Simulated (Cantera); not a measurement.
Source: NASA polynomial tables (part measured, part estimated), evaluated in Cantera. Values are per mole of reaction as written; species without (g) are pure solids or liquids, kept so even where they would boil at 1 bar. TiO: taken at fixed stoichiometry.

2 TiCl4(g) + Ti3O5 → 5 TiO(g) + 4 Cl2(g)

```json
[
 {"T (K)": "1975", "ΔH° (kJ)": "[?]", "ΔS° (J/K)": "[?]", "ΔG° (kJ)": "[?]", "log10 K": "[?]", "condensed phases": "Ti3O5(s)"},
 {"T (K)": "2075", "ΔH° (kJ)": "[?]", "ΔS° (J/K)": "[?]", "ΔG° (kJ)": "[?]", "log10 K": "[?]", "condensed phases": "Ti3O5(l)"},
 {"T (K)": "2175", "ΔH° (kJ)": "3891.6", "ΔS° (J/K)": "938.1", "ΔG° (kJ)": "1851.1", "log10 K": "-44.45", "condensed phases": "Ti3O5(l)"},
 {"T (K)": "2275", "ΔH° (kJ)": "3878.3", "ΔS° (J/K)": "932.2", "ΔG° (kJ)": "1757.6", "log10 K": "-40.35", "condensed phases": "Ti3O5(l)"},
 {"T (K)": "2375", "ΔH° (kJ)": "[?]", "ΔS° (J/K)": "[?]", "ΔG° (kJ)": "[?]", "log10 K": "[?]", "condensed phases": "Ti3O5(l)"}
]
```

Question: Fill in the missing entries.

Answer: 
- 1975, ΔH° (kJ): 4089.4
- 1975, ΔS° (J/K): 1034.5
- 1975, ΔG° (kJ): 2046.3
- 1975, log10 K: -54.12
- 2075, ΔH° (kJ): 3904.9
- 2075, ΔS° (J/K): 944.5
- 2075, ΔG° (kJ): 1945.2
- 2075, log10 K: -48.97
- 2375, ΔH° (kJ): 3865.2
- 2375, ΔS° (J/K): 926.6
- 2375, ΔG° (kJ): 1664.6
- 2375, log10 K: -36.61
